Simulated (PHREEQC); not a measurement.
0.016 g of hydrous ferric oxide (600 m²/g; 0.2 weak and 0.005 strong sites per Fe, Dzombak-Morel constants, diffuse double layer) in 1 kg of water with 0.05 mol/kgw of an inert sodium salt and 0.041 mmol/kgw MnCl2, at 25 °C; the pH is set by adding NaOH or the inert anion's acid. No oxygen is let in. CO2 from the air is kept out. Nothing may precipitate in this run.

Base run: PHREEQC, ion-association model, wateq4f.dat. Each further column changes one thing. The table gives surface potential ψ (mV).

| pH | base | background salt from 0.05 to 0.005 mol/kgw | oxide from 0.016 to 0.08 g/kgw | 2.5e-05 mol/kgw CuCl2 added |
|---|---|---|---|---|
| 3 | 169 | 215 | 169 | 169 |
| 3.67 | 165 | 203 | 165 | 165 |
| 4.33 | 153 | … | 153 | 153 |
| 5 | 135 | 158 | 135 | 136 |
| 5.67 | 112 | 129 | 112 | 118 |
| 6.33 | 86 | … | 86 | 111 |
| 7 | 58 | 65 | 58 | 103 |
| 7.67 | 31 | 36 | … | 78 |
| 8.33 | 19 | 25 | 7 | 47 |
| 9 | 15 | 21 | … | 25 |
| 9.67 | 13 | 19 | -52 | 15 |
| 10.33 | 10 | 15 | … | 11 |
| 11 | 3 | 5 | -106 | 3 |

Task: Fill in the missing entries.

Result: 
- 4.33, background salt from 0.05 to 0.005 mol/kgw: 183
- 6.33, background salt from 0.05 to 0.005 mol/kgw: 98
- 7.67, oxide from 0.016 to 0.08 g/kgw: 29
- 9, oxide from 0.016 to 0.08 g/kgw: -20
- 10.33, oxide from 0.016 to 0.08 g/kgw: -81

In at least one series the solution becomes supersaturated in solids that the run did not let form, among them Pyrochroite. The oxide is taken as insoluble; below pH 4 it would dissolve. The database's constant for dissolved Cu(OH)2 is higher than later reviews accept.
